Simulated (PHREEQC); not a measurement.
Predominance of Fe at 25 °C: total Fe 2e-06 mol/kgw, in an inert sodium salt; pH is set by adding NaOH or an inert acid, and the ionic strength runs from 0.010 to 0.029 mol/kgw over the map. No CO2 enters from the air. The second axis is log10 of total F in mol/kgw; Fe is present as Fe(3), under 0.21 atm of O2. Solids allowed: Hematite. Others were left out.  Each point names the form that holds most of the Fe.

The numbers come from PHREEQC with the ion-association model, wateq4f.dat.

```
log total F | pH from 2 to 12 in steps of 0.62
  -2.6 | b  b  a  a  a  a  a  a  a  a  a  a  a  a  a  a  a
 -2.93 | b  a  a  a  a  a  a  a  a  a  a  a  a  a  a  a  a
 -3.27 | c  a  a  a  a  a  a  a  a  a  a  a  a  a  a  a  a
  -3.6 | a  a  a  a  a  a  a  a  a  a  a  a  a  a  a  a  a
 -3.93 | a  a  a  a  a  a  a  a  a  a  a  a  a  a  a  a  a
 -4.27 | a  a  a  a  a  a  a  a  a  a  a  a  a  a  a  a  a
  -4.6 | a  a  a  a  a  a  a  a  a  a  a  a  a  a  a  a  a
 -4.93 | a  a  a  a  a  a  a  a  a  a  a  a  a  a  a  a  a
 -5.27 | a  a  a  a  a  a  a  a  a  a  a  a  a  a  a  a  a
  -5.6 | a  a  a  a  a  a  a  a  a  a  a  a  a  a  a  a  a
 -5.93 | a  a  a  a  a  a  a  a  a  a  a  a  a  a  a  a  a
 -6.27 | a  a  a  a  a  a  a  a  a  a  a  a  a  a  a  a  a
  -6.6 | a  a  a  a  a  a  a  a  a  a  a  a  a  a  a  a  a
```

Key: a = Hematite (solid), b = FeF2+, c = FeF+2.

Phases and species missing from the database can't appear, and slow reactions may keep a real system off this map. Fluoro complexes past AlF4- and FeF3 are missing from the database.
